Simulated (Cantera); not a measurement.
Cantera with NASA thermochemical tables; ideal gases at 1 bar, condensed phases pure. Values are per mole of reaction as written; species without (g) are pure solids or liquids, kept so even where they would boil at 1 bar.

2 C + K₂CO₃ ⇌ 2 K(g) + 3 CO(g), with ΔH° = 996.6 kJ and ΔS° = 746.6 J/K at 300 K.

Q: How far is the shortcut ΔG° ≈ ΔH°(300 K) − T·ΔS°(300 K) from the full temperature-dependent value at 1898, 1948, 1998, 2048, 2098, 2148, 2198, 2248, 2298, 2348 K?

A: 
```json
[
 {"T (K)": "1898", "shortcut (kJ)": "-420.5", "full (kJ)": "-304.3", "difference (kJ)": "-116.2", "difference in log10 K": "3.20", "condensed phases": "C(graphite), K₂CO₃(l)"},
 {"T (K)": "1948", "shortcut (kJ)": "-457.8", "full (kJ)": "-334.3", "difference (kJ)": "-123.6", "difference in log10 K": "3.31", "condensed phases": "C(graphite), K₂CO₃(l)"},
 {"T (K)": "1998", "shortcut (kJ)": "-495.2", "full (kJ)": "-364.1", "difference (kJ)": "-131.1", "difference in log10 K": "3.43", "condensed phases": "C(graphite), K₂CO₃(l)"},
 {"T (K)": "2048", "shortcut (kJ)": "-532.5", "full (kJ)": "-393.7", "difference (kJ)": "-138.8", "difference in log10 K": "3.54", "condensed phases": "C(graphite), K₂CO₃(l)"},
 {"T (K)": "2098", "shortcut (kJ)": "-569.8", "full (kJ)": "-423.2", "difference (kJ)": "-146.6", "difference in log10 K": "3.65", "condensed phases": "C(graphite), K₂CO₃(l)"},
 {"T (K)": "2148", "shortcut (kJ)": "-607.2", "full (kJ)": "-452.6", "difference (kJ)": "-154.5", "difference in log10 K": "3.76", "condensed phases": "C(graphite), K₂CO₃(l)"},
 {"T (K)": "2198", "shortcut (kJ)": "-644.5", "full (kJ)": "-481.9", "difference (kJ)": "-162.6", "difference in log10 K": "3.86", "condensed phases": "C(graphite), K₂CO₃(l)"},
 {"T (K)": "2248", "shortcut (kJ)": "-681.8", "full (kJ)": "-511.0", "difference (kJ)": "-170.8", "difference in log10 K": "3.97", "condensed phases": "C(graphite), K₂CO₃(l)"},
 {"T (K)": "2298", "shortcut (kJ)": "-719.1", "full (kJ)": "-540.1", "difference (kJ)": "-179.1", "difference in log10 K": "4.07", "condensed phases": "C(graphite), K₂CO₃(l)"},
 {"T (K)": "2348", "shortcut (kJ)": "-756.5", "full (kJ)": "-569.0", "difference (kJ)": "-187.5", "difference in log10 K": "4.17", "condensed phases": "C(graphite), K₂CO₃(l)"}
]
```
The shortcut ignores heat capacities and the phase changes listed.
